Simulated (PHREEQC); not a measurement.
PHREEQC input (ion-association model, phreeqc.dat):

```
SOLUTION 1
  temp 60
  pressure 50
  units mmol/kgw
  pH 7 charge
  C(4) 0.468
  Li 0.936
END
```

Output:

```
Initial solution 1.

-----------------------------Solution composition------------------------------

	Elements           Molality       Moles

	C(4)              4.680e-04   4.680e-04
	Li                9.360e-04   9.360e-04

----------------------------Description of solution----------------------------

                                       pH  =   9.539      Charge balance
                                       pe  =   4.000
    Specific Conductance (µS/cm,  60°C)  = 257
                        Density (g/cm³)  =   0.98537
                               Volume (L)  =   1.01489
                        Activity of water  =   1.000
                 Ionic strength (mol/kgw)  =   1.043e-03
                       Mass of water (kg)  =   1.000e+00
                 Total alkalinity (eq/kg)  =   9.360e-04
                       Total CO2 (mol/kg)  =   4.680e-04
                       Temperature (°C)  =  60.00
                           Pressure (atm)  = 50.00
                  Electrical balance (eq)  =  -1.138e-18
 Percent error, 100*(Cat-|An|)/(Cat+|An|)  =  -0.00
                               Iterations  =   9
                                  Total H  = 1.110132e+02
                                  Total O  = 5.550798e+01

----------------------------Distribution of species----------------------------

                                               Log       Log       Log    mole V
   Species          Molality    Activity  Molality  Activity     Gamma  cm³/mol

   OH-             3.616e-04   3.478e-04    -3.442    -3.459    -0.017     -4.07
   H+              2.998e-10   2.889e-10    -9.523    -9.539    -0.016      0.00
   H2O             5.551e+01   1.000e+00     1.744    -0.000     0.000     18.28
C(4)          4.680e-04
   HCO3-           3.613e-04   3.477e-04    -3.442    -3.459    -0.017     25.85
   CO3-2           1.066e-04   9.144e-05    -3.972    -4.039    -0.066     -5.68
   CO2             1.862e-07   1.862e-07    -6.730    -6.730     0.000     36.12
   (CO2)2          1.641e-15   1.641e-15   -14.785   -14.785     0.000     72.25
H(0)          8.219e-31
   H2              4.109e-31   4.110e-31   -30.386   -30.386     0.000     28.56
Li            9.360e-04
   Li+             9.360e-04   9.011e-04    -3.029    -3.045    -0.017     -2.11
O(0)          5.764e-22
   O2              2.882e-22   2.883e-22   -21.540   -21.540     0.000     32.26

------------------------------Saturation indices-------------------------------

  Phase               SI** log IAP   log K(333 K,  50 atm)

  CO2(g)           -4.92     -6.73   -1.81  CO2
  H2(g)           -27.22    -30.39   -3.16  H2
  H2O(g)           -0.69     -0.00    0.69  H2O
  O2(g)           -18.45    -21.54   -3.09  O2

**For a gas, SI = log10(fugacity). Fugacity = pressure * phi / 1 atm.
  For ideal gases, phi = 1.
```

No solid was allowed to form. Species that the database lacks are ignored. Under pressure, the constants of complexes without a molar volume in the database are unreliable. Constants without temperature data keep their 25 °C values here. Rows of some solids may be left out of the saturation table. The pe isn't typed and stays at its default of 4, so the indices of metals, sulfur and redox gases mean little. Solids whose constants lack an enthalpy keep their 25 °C log K in the table. Solids without a molar volume get a wrong pressure term in the table.
